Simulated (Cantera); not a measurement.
## Silicon carbide growth: CH3SiH3 + HCl + H2

Input: 1 mol CH3SiH3, a varied amount of HCl, 450 mol H2, held at 0.320 bar.

Cantera equilibrium calculation (NASA polynomials, part measured and part estimated; ideal gas, pure solids and liquids). Candidate condensed phases: C, C6H6, C7H8, C8H18, Si, SiC; 109 gas species. The feed counts by its element totals alone. Mutual solubility and eutectic melting of coexisting phases are not modelled. The tables' values for SiCl3 are old estimates. Equilibrium is a limit: real reactors are often held back by kinetics, nucleation or transport.

Task: Map the stable condensed phases over T = 1000, 1075, 1150, 1225, 1300, 1375, 1450, 1525, 1600 °C and n(HCl) in mol = 0.12, 0.44, 0.75, 1.1, 1.4, 1.7, 2.

Result: 
```
T in °C \ n(HCl) in mol
         0.12 0.44 0.75  1.1  1.4  1.7    2
   1600     A    A    A    A    A    A    A
   1525     A    A    A    A    A    A    A
   1450     A    A    A    A    A    A    A
   1375     A    A    A    A    A    A    A
   1300     B    A    A    A    A    A    A
   1225     B    B    A    A    A    A    A
   1150     B    B    A    A    A    A    A
   1075     B    B    A    A    A    A    A
   1000     B    B    A    A    A    A    A
```
A: SiC; B: Si + SiC.
